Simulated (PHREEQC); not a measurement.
NaOH is added in steps, without added water, to 1 kg of water holding 14 mmol/kgw HF, 5.2 mmol/kgw NH4HF2 and 0.059 mmol/kgw (NH4)2SiF6, at 13 °C. Oxygen alone is held at its pressure in air (log pO2 = -0.68). No CO2 enters from the air. The run lets SiO2(a) precipitate or redissolve, and no other solid.

Base run: PHREEQC, ion-association model, wateq4f.dat. Each further column changes one thing. The table gives pH.

```csv
NaOH added (mol),base,(NH4)2SiF6 from 5.9e-05 to 6.49e-05 mol/kgw,0.0064 mol/kgw Li2CO3 added,(NH4)2SiF6 replaced by (CH3)4NF at the same molality,no solid may form
0,2.71,2.71,3.54,2.71,2.71
0.0026,2.86,2.86,3.81,2.87,2.86
0.0039,2.94,2.94,4.01,2.94,2.94
0.0065,3.10,3.10,5.06,3.10,3.10
0.0078,3.18,3.18,5.74,3.18,3.18
0.0104,3.35,3.35,6.52,3.35,3.35
0.0117,3.45,3.45,6.94,3.45,3.45
0.0143,3.68,3.68,9.01,3.68,3.68
0.0156,3.84,3.84,9.38,3.84,3.84
0.0182,4.44,4.44,9.86,4.44,4.44
0.0195,7.78,7.58,10.06,8.48,7.78
0.0221,9.68,9.67,10.50,9.78,9.68
0.0234,10.12,10.11,10.79,10.27,10.12
0.026,11.46,11.45,11.52,11.57,11.46
```

wateq4f.dat counts part of the HF as a dimer, H2F2, which phreeqc.dat doesn't know; its constant is uncertain. At this temperature some constants are extrapolated from 25 °C, and those without enthalpy data are left unchanged. SiF6-2 is the database's only silicon fluoride. (CH3)4N+ isn't in the database: it is added as a free cation with an ion size of 4 Å. Solids allowed in the column '0.0064 mol/kgw Li2CO3 added': SiO2(a), Nahcolite, Natron.
